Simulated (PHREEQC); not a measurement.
PHREEQC input (ion-association model, phreeqc.dat):

```
SOLUTION 1
  temp 65
  units mmol/kgw
  pH 7 charge
  Cl 0.68
  Pb 0.34
  N(5) 0.07
  K 0.07
END
```

Output (species under 1e-12 mol/kgw left out):

```
Initial solution 1.

-----------------------------Solution composition------------------------------

	Elements           Molality       Moles

	Cl                6.800e-04   6.800e-04
	K                 7.000e-05   7.000e-05
	N(5)              7.000e-05   7.000e-05
	Pb                3.400e-04   3.400e-04

----------------------------Description of solution----------------------------

                                       pH  =   5.629      Charge balance
                                       pe  =   4.000
    Specific Conductance (µS/cm,  65°C)  = 211
                        Density (g/cm³)  =   0.98063
                               Volume (L)  =   1.01985
                        Activity of water  =   1.000
                 Ionic strength (mol/kgw)  =   1.053e-03
                       Mass of water (kg)  =   1.000e+00
                 Total alkalinity (eq/kg)  =   2.807e-13
                       Temperature (°C)  =  65.00
                  Electrical balance (eq)  =   3.727e-12
 Percent error, 100*(Cat-|An|)/(Cat+|An|)  =   0.00
                               Iterations  =   6
                                  Total H  = 1.110124e+02
                                  Total O  = 5.550643e+01

----------------------------Distribution of species----------------------------

                                               Log       Log       Log    mole V
   Species          Molality    Activity  Molality  Activity     Gamma  cm³/mol

   H+              2.438e-06   2.348e-06    -5.613    -5.629    -0.016      0.00
   OH-             5.570e-08   5.353e-08    -7.254    -7.271    -0.017     -4.08
   H2O             5.551e+01   1.000e+00     1.744    -0.000     0.000     18.37
Cl            6.800e-04
   Cl-             6.627e-04   6.370e-04    -3.179    -3.196    -0.017     17.92
   PbCl+           1.728e-05   1.661e-05    -4.762    -4.780    -0.017      8.83
   PbCl2           8.675e-09   8.677e-09    -8.062    -8.062     0.000     37.05
   PbCl3-          5.678e-12   5.458e-12   -11.246   -11.263    -0.017     68.65
K             7.000e-05
   K+              7.000e-05   6.728e-05    -4.155    -4.172    -0.017      9.78
N(5)          7.000e-05
   NO3-            6.972e-05   6.699e-05    -4.157    -4.174    -0.017     31.74
   PbNO3+          2.816e-07   2.707e-07    -6.550    -6.567    -0.017     (0)
Pb            3.400e-04
   Pb+2            3.200e-04   2.732e-04    -3.495    -3.563    -0.069    -16.34
   PbCl+           1.728e-05   1.661e-05    -4.762    -4.780    -0.017      8.83
   PbOH+           2.361e-06   2.269e-06    -5.627    -5.644    -0.017     (0)
   PbNO3+          2.816e-07   2.707e-07    -6.550    -6.567    -0.017     (0)
   Pb2OH+3         1.981e-08   1.388e-08    -7.703    -7.858    -0.155     (0)
   PbCl2           8.675e-09   8.677e-09    -8.062    -8.062     0.000     37.05
   Pb(OH)2         3.759e-10   3.760e-10    -9.425    -9.425     0.000     (0)
   Pb3(OH)4+2      2.057e-10   1.756e-10    -9.687    -9.755    -0.069     (0)
   PbCl3-          5.678e-12   5.458e-12   -11.246   -11.263    -0.017     68.65

------------------------------Saturation indices-------------------------------

  Phase               SI** log IAP   log K(338 K,   1 atm)

  H2(g)           -19.42    -22.56   -3.14  H2
  H2O(g)           -0.61     -0.00    0.61  H2O
  O2(g)           -32.80    -35.88   -3.08  O2
  Pb(OH)2           0.76      7.70    6.94  Pb(OH)2
  Sylvite          -8.44     -7.37    1.08  KCl

**For a gas, SI = log10(fugacity). Fugacity = pressure * phi / 1 atm.
  For ideal gases, phi = 1.
```

This is a speciation only: nothing precipitates in the calculation. The solution is supersaturated, for example in Pb(OH)2, so a real one may precipitate; this is no full list. Species that the database lacks are ignored. At this temperature some constants are extrapolated from 25 °C, and those without enthalpy data are left unchanged. Rows of some solids may be left out of the saturation table. The pe isn't typed and stays at its default of 4, so the indices of metals, sulfur and redox gases mean little. Solids whose constants lack an enthalpy keep their 25 °C log K in the table.
